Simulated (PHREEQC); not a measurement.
# Alkaline etch or developer: an equilibrium model

A solution holds 0.42 mol TMAH, 0.00013 mol CO2 and 0.00075 mol K3PO4 per kg of water, at 20 °C. Closed to the air; pH follows from the charge balance.

Computed with PHREEQC (ion-association model, phreeqc.dat).

Each row changes one thing in this solution. This is a speciation only: nothing precipitates in the calculation.

```tsv
case	pH	HCO3- (mol/kgw)
as made	13.61	2.66e-8
temperature from 20 to 60 °C	…	2.11e-7
0.011 mol/kgw HBr added	…	2.73e-8
K3PO4 replaced by K2CO3 at the same molality	13.61	1.80e-7
diluted 10-fold with water	…	3.59e-8
```

Question: Fill in the missing entries.

Answer: 
- temperature from 20 to 60 °C, pH: 12.44
- 0.011 mol/kgw HBr added, pH: 13.59
- diluted 10-fold with water, pH: 12.70

(CH3)4N+ isn't in the database: it is added as a free cation with an ion size of 4 Å. At this temperature some constants are extrapolated from 25 °C, and those without enthalpy data are left unchanged.
